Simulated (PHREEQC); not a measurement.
Part of a PHREEQC output (ion-association model, phreeqc.dat) (species under 1e-09 mol/kgw left out):

```
Initial solution 1.

-----------------------------Solution composition------------------------------

	Elements           Molality       Moles

	Cu(2)             5.500e-03   5.500e-03
	N(5)              1.100e-02   1.100e-02

----------------------------Description of solution----------------------------

                                       pH  =   4.234      Charge balance
                                       pe  =   4.000
    Specific Conductance (µS/cm,  85°C)  = 3266
                        Density (g/cm³)  =   0.96942
                               Volume (L)  =   1.03261
                        Activity of water  =   1.000
                 Ionic strength (mol/kgw)  =   1.647e-02
                       Mass of water (kg)  =   1.000e+00
                 Total alkalinity (eq/kg)  =   5.276e-18
                       Temperature (°C)  =  85.00
                  Electrical balance (eq)  =   3.848e-16
 Percent error, 100*(Cat-|An|)/(Cat+|An|)  =   0.00
                               Iterations  =   7
                                  Total H  = 1.110126e+02
                                  Total O  = 5.553928e+01

----------------------------Distribution of species----------------------------

                                               Log       Log       Log    mole V
   Species          Molality    Activity  Molality  Activity     Gamma  cm³/mol

   H+              6.596e-05   5.834e-05    -4.181    -4.234    -0.053      0.00
   OH-             6.364e-09   5.487e-09    -8.196    -8.261    -0.064     -4.74
   H2O             5.551e+01   9.997e-01     1.744    -0.000     0.000     18.60
Cu(2)         5.500e-03
   Cu+2            5.434e-03   3.161e-03    -2.265    -2.500    -0.235    -28.13
   Cu2(OH)2+2      3.264e-05   1.829e-05    -4.486    -4.738    -0.252     (0)
   CuOH+           6.265e-07   5.417e-07    -6.203    -6.266    -0.063     (0)
   Cu(OH)2         1.932e-08   1.939e-08    -7.714    -7.712     0.002     (0)
N(5)          1.100e-02
   NO3-            1.100e-02   9.458e-03    -1.959    -2.024    -0.066     32.34

------------------------------Saturation indices-------------------------------

  Phase               SI** log IAP   log K(358 K,   1 atm)

  H2(g)           -16.71    -19.83   -3.12  H2
  H2O(g)           -0.25     -0.00    0.25  H2O
  O2(g)           -33.48    -36.59   -3.11  O2

**For a gas, SI = log10(fugacity). Fugacity = pressure * phi / 1 atm.
  For ideal gases, phi = 1.
```

Question: What share of the Cu does its main species hold, and what mean charge does dissolved Cu carry?

Answer: Cu+2 holds 99 % of the Cu; over all its species the charge per Cu is 1.99.

This is a speciation only: nothing precipitates in the calculation. Away from 25 °C the constants follow the database's enthalpies or fits; those with neither stay at their 25 °C values. Rows of some solids may be left out of the saturation table. The pe isn't typed and stays at its default of 4, so the indices of metals, sulfur and redox gases mean little. Solids whose constants lack an enthalpy keep their 25 °C log K in the table.
